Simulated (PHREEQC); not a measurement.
Part of a PHREEQC output (ion-association model, wateq4f.dat) (species under 1e-09 mol/kgw left out):

```
Initial solution 1.

-----------------------------Solution composition------------------------------

	Elements           Molality       Moles

	Al                2.800e-03   2.800e-03
	Cl                2.631e-02   2.631e-02
	Ni                1.300e-02   1.300e-02
	S(6)              4.200e-03   4.200e-03

----------------------------Description of solution----------------------------

                                       pH  =   3.575      Charge balance
                                       pe  =   4.000
                        Activity of water  =   0.999
                 Ionic strength (mol/kgw)  =   4.791e-02
                       Mass of water (kg)  =   1.000e+00
                 Total alkalinity (eq/kg)  =  -3.100e-04
                       Temperature (°C)  =  25.00
                  Electrical balance (eq)  =   5.379e-13
 Percent error, 100*(Cat-|An|)/(Cat+|An|)  =   0.00
                               Iterations  =  11
                                  Total H  = 1.110128e+02
                                  Total O  = 5.552305e+01

----------------------------Distribution of species----------------------------

                                               Log       Log       Log    mole V
   Species          Molality    Activity  Molality  Activity     Gamma  cm³/mol

   H+              3.112e-04   2.662e-04    -3.507    -3.575    -0.068      0.00
   H2O             5.551e+01   9.993e-01     1.744    -0.000     0.000     18.07
Al            2.800e-03
   Al+3            1.483e-03   3.640e-04    -2.829    -3.439    -0.610     (0)
   AlSO4+          1.253e-03   1.031e-03    -2.902    -2.987    -0.084     (0)
   Al(SO4)2-       3.549e-05   2.923e-05    -4.450    -4.534    -0.084     (0)
   AlOH+2          2.846e-05   1.357e-05    -4.546    -4.867    -0.322     (0)
   Al(OH)2+        4.804e-07   3.992e-07    -6.318    -6.399    -0.080     (0)
   AlHSO4+2        5.291e-08   2.435e-08    -7.276    -7.613    -0.337     (0)
Cl            2.631e-02
   Cl-             2.592e-02   2.114e-02    -1.586    -1.675    -0.088     (0)
   NiCl+           3.472e-04   2.860e-04    -3.459    -3.544    -0.084     (0)
   NiCl2           2.171e-05   2.195e-05    -4.663    -4.659     0.005     (0)
Ni            1.300e-02
   Ni+2            1.170e-02   5.385e-03    -1.932    -2.269    -0.337     (0)
   NiSO4           9.305e-04   9.408e-04    -3.031    -3.026     0.005     (0)
   NiCl+           3.472e-04   2.860e-04    -3.459    -3.544    -0.084     (0)
   NiCl2           2.171e-05   2.195e-05    -4.663    -4.659     0.005     (0)
   Ni(SO4)2-2      9.838e-08   4.528e-08    -7.007    -7.344    -0.337     (0)
   NiOH+           3.387e-09   2.790e-09    -8.470    -8.554    -0.084     (0)
S(6)          4.200e-03
   SO4-2           1.917e-03   8.961e-04    -2.717    -3.048    -0.330     (0)
   AlSO4+          1.253e-03   1.031e-03    -2.902    -2.987    -0.084     (0)
   NiSO4           9.305e-04   9.408e-04    -3.031    -3.026     0.005     (0)
   Al(SO4)2-       3.549e-05   2.923e-05    -4.450    -4.534    -0.084     (0)
   HSO4-           2.817e-05   2.320e-05    -4.550    -4.635    -0.084     (0)
   Ni(SO4)2-2      9.838e-08   4.528e-08    -7.007    -7.344    -0.337     (0)
   AlHSO4+2        5.291e-08   2.435e-08    -7.276    -7.613    -0.337     (0)

------------------------------Saturation indices-------------------------------

  Phase               SI** log IAP   log K(298 K,   1 atm)

  Al(OH)3(a)       -3.52      7.28   10.80  Al(OH)3
  Basaluminite     -3.76     18.94   22.70  Al4(OH)10SO4
  Boehmite         -1.30      7.28    8.58  AlOOH
  Bunsenite        -7.57      4.88   12.45  NiO
  Diaspore          0.41      7.28    6.88  AlOOH
  Gibbsite         -0.83      7.28    8.11  Al(OH)3
  H2(g)           -15.15    -18.30   -3.15  H2
  H2O(g)           -1.51     -0.00    1.51  H2O
  Jurbanite         0.32     -2.91   -3.23  AlOHSO4
  Morenosite       -2.96     -5.32   -2.36  NiSO4:7H2O
  Ni(OH)2          -5.92      4.88   10.80  Ni(OH)2
  Ni4(OH)6SO4     -22.68      9.32   32.00  Ni4(OH)6SO4
  O2(g)           -52.89    -55.78   -2.89  O2
  Retgersite       -3.28     -5.32   -2.04  NiSO4:6H2O

**For a gas, SI = log10(fugacity). Fugacity = pressure * phi / 1 atm.
  For ideal gases, phi = 1.
```

Problem. What share of the S does its main species hold, and what mean charge does dissolved S carry?

Solution. SO4-2 holds 46 % of the S; over all its species the charge per S is -0.63.

Precipitation was switched off in this run. Rows of some solids may be left out of the saturation table. The pe isn't typed and stays at its default of 4, so the indices of metals, sulfur and redox gases mean little.
